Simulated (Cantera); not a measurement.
What does this Cantera script print?

```python
import numpy as np
import cantera as ct

gas_names = """
    C CN CO CO2 C2 CCN CNC C2N2 C2O C3 C3O2 C4 C4N2 C5 N NCO NO NO2 NO3 N2 N2O O O2 O3 Si SiC SiC2 SiN
    SiO SiO2 Si2 Si2C Si2N Si3
""".split()
cond_names = """
    C(gr) Si(cr) Si(L) SiC(b) SiO2(Lqz) SiO2(hqz) SiO2(L) Si2N2O(s) Si3N4(a)
""".split()


# ... load() reads the species with a 1 bar reference pressure and builds the phases ...
atoms = {
    'SiC': {'Si': 1, 'C': 1},
    'CO2': {'C': 1, 'O': 2},
    'N2': {'N': 2},
}
top_T = {'C(gr)': 4500, 'SiC(b)': 3050, 'Si2N2O(s)': 2100, 'Si3N4(a)': 2400}  # K; cautious upper limits of use, not melting points


# ... equilibrate(T, P, feed) seeds the gas with the atoms and calls Mixture.equilibrate('TP', solver="vcs", rtol=1e-11, max_steps=5000) ...
results = []
feed = {'SiC': 1, 'CO2': 1.2, 'N2': 980}  # mol
P = 1  # Pa
for T in [1298, 1373, 1448, 1523, 1598, 1673, 1748, 1823, 1898, 1973, 2048]:
    mix = equilibrate(T, P, feed)
    results.append((T, P, feed, dict(zip(mix.species_names, mix.species_moles))))
    x = sorted(zip(gas.X, gas.species_names), reverse=True)
    print(f"T = {T:g} K  P = {P:g} Pa  gas = {mix.phase_moles(0):.4g} mol")
    print("   x: " + "  ".join(f"{s} {v:.3e}" for v, s in x if v > 0.001))
    print("   condensed (mol): " + ("  ".join(f"{mix.phase(i).name} {mix.phase_moles(i):.4g}"
          for i in range(1, mix.n_phases) if mix.phase_moles(i) > 1e-12) or "none"))
```

Result:

```
T = 1298 K  P = 1 Pa  gas = 982 mol
   x: N2 9.978e-01  CO 1.931e-03
   condensed (mol): SiC(b) 0.3033  Si2N2O(s) 0.1933
T = 1373 K  P = 1 Pa  gas = 982.4 mol
   x: N2 9.976e-01  CO 1.834e-03
   condensed (mol): SiC(b) 0.3986
T = 1448 K  P = 1 Pa  gas = 982.4 mol
   x: N2 9.975e-01  CO 1.845e-03
   condensed (mol): SiC(b) 0.3877
T = 1523 K  P = 1 Pa  gas = 982.6 mol
   x: N2 9.974e-01  CO 1.914e-03
   condensed (mol): SiC(b) 0.3193
T = 1598 K  P = 1 Pa  gas = 983 mol
   x: N2 9.969e-01  CO 2.161e-03
   condensed (mol): SiC(b) 0.07351
T = 1673 K  P = 1 Pa  gas = 983.2 mol
   x: N2 9.967e-01  CO 2.237e-03
   condensed (mol): none
T = 1748 K  P = 1 Pa  gas = 983.2 mol
   x: N2 9.967e-01  CO 2.237e-03
   condensed (mol): none
T = 1823 K  P = 1 Pa  gas = 983.2 mol
   x: N2 9.967e-01  CO 2.238e-03
   condensed (mol): none
T = 1898 K  P = 1 Pa  gas = 983.2 mol
   x: N2 9.967e-01  CO 2.238e-03
   condensed (mol): none
T = 1973 K  P = 1 Pa  gas = 983.2 mol
   x: N2 9.967e-01  CO 2.238e-03
   condensed (mol): none
T = 2048 K  P = 1 Pa  gas = 983.2 mol
   x: N2 9.967e-01  CO 2.238e-03
   condensed (mol): none
```

Equilibrium computed with Cantera from the NASA thermochemical tables; the gas is ideal and each condensed phase is pure. N2 is the only nitrogen source here; it is nearly inert below about 1500 K, so the nitride shown seldom forms there in practice. Mutual solubility and eutectic melting of coexisting phases are not modelled.
